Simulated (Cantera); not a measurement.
Input: 1 mol Si(CH₃)₄, 0.098 mol C₃H₈, a varied amount of H₂, held at 0.620 bar.

Cantera equilibrium calculation (NASA polynomials, part measured and part estimated; ideal gas, pure solids and liquids). Candidate condensed phases: C, C₆H₆, C₇H₈, C₈H₁₈, Si, SiC; 87 gas species. Kinetics and transport are ignored.

Question: What condenses at these points (T in K, n(H₂) in mol): (1100, 100); (1550, 490); (1100, 290); (2450, 550); (2450, 230); (2000, 230)?

Answer: 
```json
[
 {"T (K)": "1100", "n(H₂) in mol": "100", "condensed phases": "C + SiC", "Si condensed (%)": "100.0"},
 {"T (K)": "1550", "n(H₂) in mol": "490", "condensed phases": "C + SiC", "Si condensed (%)": "100.0"},
 {"T (K)": "1100", "n(H₂) in mol": "290", "condensed phases": "SiC", "Si condensed (%)": "100.0"},
 {"T (K)": "2450", "n(H₂) in mol": "550", "condensed phases": "gas only", "Si condensed (%)": "0.0"},
 {"T (K)": "2450", "n(H₂) in mol": "230", "condensed phases": "SiC", "Si condensed (%)": "48.1"},
 {"T (K)": "2000", "n(H₂) in mol": "230", "condensed phases": "C + SiC", "Si condensed (%)": "99.7"}
]
```
